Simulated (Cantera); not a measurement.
Cantera run, input and output.

```python
import numpy as np
import cantera as ct

gas = ct.Solution("gri30.yaml")
gas.TPX = 625, 100000, {'C2H6': 1, 'O2': 2.92, 'N2': 11}
flame = ct.FreeFlame(gas, width=0.04)
flame.set_refine_criteria(ratio=3, slope=0.08, curve=0.16)
flame.transport_model = "mixture-averaged"
flame.solve(loglevel=0, auto=True)
z, T = flame.grid, flame.T
thick = (T[-1] - T[0]) / np.gradient(T, z).max()
show = ['C2H6', 'O2', 'HCO', 'N2O', 'H2O2', 'CO2']
print(f"laminar burning velocity  {flame.velocity[0] * 100:.3f} cm/s")
print(f"burnt temperature         {T[-1]:.1f} K")
print(f"thermal thickness         {thick * 1e3:.4f} mm")
print(f"grid points               {len(z)}")
z0 = z[flame.heat_release_rate.argmax()]
print(f"{'z/mm':>9s}{'T/K':>9s}{'u/(m/s)':>9s}" + "".join(f"{s:>11s}" for s in show))
rows = []
for k in (-3, -2, -1.5, -1, -0.5, -0.25, 0, 0.25, 0.5, 1, 2, 4, 8):
    zz = z0 + k * thick
    rows.append([k * thick, np.interp(zz, z, T), np.interp(zz, z, flame.velocity),
                 *(np.interp(zz, z, flame.X[gas.species_index(s)]) for s in show)])
    print(f"{rows[-1][0] * 1e3:9.3f}{rows[-1][1]:9.1f}{rows[-1][2]:9.3f}" + "".join(f"{x:11.3e}" for x in rows[-1][3:]))
```

It prints:

```
laminar burning velocity  147.828 cm/s
burnt temperature         2389.2 K
thermal thickness         0.2821 mm
grid points               147
     z/mm      T/K  u/(m/s)       C2H6         O2        HCO        N2O       H2O2        CO2
   -0.846    625.2    1.481  6.691e-02  1.954e-01  1.009e-17  3.384e-13  6.045e-08  2.328e-07
   -0.564    627.6    1.492  6.666e-02  1.945e-01  7.863e-15  7.454e-12  8.945e-07  5.026e-06
   -0.423    636.2    1.519  6.626e-02  1.930e-01  1.076e-12  4.222e-11  3.843e-06  2.811e-05
   -0.282    693.4    1.673  6.427e-02  1.865e-01  8.073e-10  4.114e-10  2.139e-05  2.685e-04
   -0.141   1083.1    2.697  4.511e-02  1.483e-01  1.741e-06  5.645e-09  6.552e-05  3.610e-03
   -0.071   1498.4    3.837  1.812e-02  1.038e-01  3.846e-05  1.567e-08  2.580e-05  9.937e-03
    0.000   1875.9    4.907  1.171e-03  5.556e-02  1.063e-04  3.167e-08  2.006e-06  2.072e-02
    0.071   2049.5    5.381  6.159e-06  2.667e-02  4.055e-05  4.577e-08  3.400e-07  3.318e-02
    0.141   2097.5    5.493  8.733e-09  1.496e-02  5.087e-06  5.354e-08  1.705e-07  4.377e-02
    0.282   2130.5    5.550  1.609e-13  8.873e-03  1.876e-07  5.371e-08  1.432e-07  5.545e-02
    0.564   2168.3    5.624  6.541e-19  6.856e-03  1.296e-07  5.055e-08  1.210e-07  6.150e-02
    1.129   2217.4    5.732  2.447e-25  5.453e-03  1.011e-07  4.957e-08  9.821e-08  6.348e-02
    2.257   2274.6    5.857 -1.716e-28  3.883e-03  7.179e-08  4.923e-08  7.523e-08  6.507e-02
```

Detailed kinetics in Cantera: GRI-Mech 3.0 (53 species, 325 reactions). Burning velocities carry a grid error of a few per cent, more on coarse grids.
